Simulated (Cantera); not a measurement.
Charge: 1 mol CuO, 1.3 mol C, 0.54 mol N2, 0.82 mol CO, held at 1098 K and 10.0 mbar.

Cantera equilibrium calculation (NASA polynomials, part measured and part estimated; ideal gas, pure solids and liquids). Candidate condensed phases: C, Cu, CuO, Cu2O; 27 gas species. The numbers say what is thermodynamically allowed, not how fast it happens.

Base state: CO 0.771, N2 0.229, CO2 0.000542 (mole fractions); condensed: C(graphite) + Cu(s).

**Question.** What changes in the equilibrium state with this change: pressure from 10.0 mbar to 1 atm?

**Answer.** 
| species | before | after |
|---|---|---|
| CO | 0.771 | 0.713 |
| N2 | 0.229 | 0.240 |
| CO2 | 0.000542 | 0.0471 |
| C(graphite), mol | 0.301 | 0.406 |
| Cu(s), mol | 1.00 | 1.00 |
